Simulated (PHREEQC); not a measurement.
A solution holds 0.25 mol Pb(NO3)2 and 0.0026 mol CaCl2 per kg of water, at 20 °C. Closed to the air; pH follows from the charge balance.

Model: ion-association model, wateq4f.dat, run in PHREEQC.

| quantity | before | after |
|---|---|---|
| pH | 4.12 | 4.10 |
| ionic strength (mol/kgw) | 0.473 | 0.485 |
| NO3- (mol/kgw) | 0.360 | 0.367 |
| PbNO3+ (mol/kgw) | 0.140 | 0.133 |
| Pb+2 (mol/kgw) | 0.107 | 0.113 |
| Cl- (mol/kgw) | 0.00264 | 0.00150 |
| SI of Pb(OH)2 (Pb(OH)2) | -1.61 | -0.29 |
| SI of Cotunnite (PbCl2) | -2.20 | -3.30 |

Question: What was changed between the two runs?
(A) CaCl2 replaced by PbCl2 at the same molality
(B) Pb(NO3)2 from 0.25 to 0.225 mol/kgw
(C) temperature from 20 to 65 °C
(D) Pb(NO3)2 from 0.25 to 0.275 mol/kgw
(E) diluted 100-fold with water

Answer: C, temperature from 20 to 65 °C

No solid was allowed to form. Away from 25 °C the constants follow the database's enthalpies or fits; those with neither stay at their 25 °C values.
